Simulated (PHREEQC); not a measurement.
Predominance of Mn at 25 °C: total Mn 9e-05 mol/kgw, in an inert sodium salt; pH is set by adding NaOH or an inert acid, and the ionic strength runs from 0.011 to 0.54 mol/kgw over the map. No CO2 enters from the air. The second axis is log10 of total C(4) in mol/kgw; Mn is present as Mn(2), closed to oxygen. The run lets Rhodochrosite, Pyrochroite precipitate or redissolve, and no other solid.  Each point names the form that holds most of the Mn.

The numbers come from PHREEQC with the ion-association model, wateq4f.dat.

```
log total C(4) | pH from 1 to 13 in steps of 0.75
    -1 | 1  1  1  1  1  1  1  2  2  2  2  2  2  2  2  3  3
 -1.33 | 1  1  1  1  1  1  1  2  2  2  2  2  2  2  2  3  3
 -1.67 | 1  1  1  1  1  1  1  2  2  2  2  2  2  2  2  3  3
    -2 | 1  1  1  1  1  1  1  1  2  2  2  2  2  2  2  3  3
 -2.33 | 1  1  1  1  1  1  1  1  2  2  2  2  2  2  2  3  3
 -2.67 | 1  1  1  1  1  1  1  1  2  2  2  2  2  2  2  3  3
    -3 | 1  1  1  1  1  1  1  1  2  2  2  2  2  2  3  3  3
 -3.33 | 1  1  1  1  1  1  1  1  1  2  2  2  2  2  3  3  3
 -3.67 | 1  1  1  1  1  1  1  1  1  2  2  2  2  2  3  3  3
    -4 | 1  1  1  1  1  1  1  1  1  1  2  2  2  2  3  3  3
 -4.33 | 1  1  1  1  1  1  1  1  1  1  1  1  2  3  3  3  3
 -4.67 | 1  1  1  1  1  1  1  1  1  1  1  1  3  3  3  3  3
    -5 | 1  1  1  1  1  1  1  1  1  1  1  1  3  3  3  3  3
```

Key: 1 = Mn+2, 2 = Rhodochrosite (solid), 3 = Pyrochroite (solid).

Phases and species missing from the database can't appear, and slow reactions may keep a real system off this map.
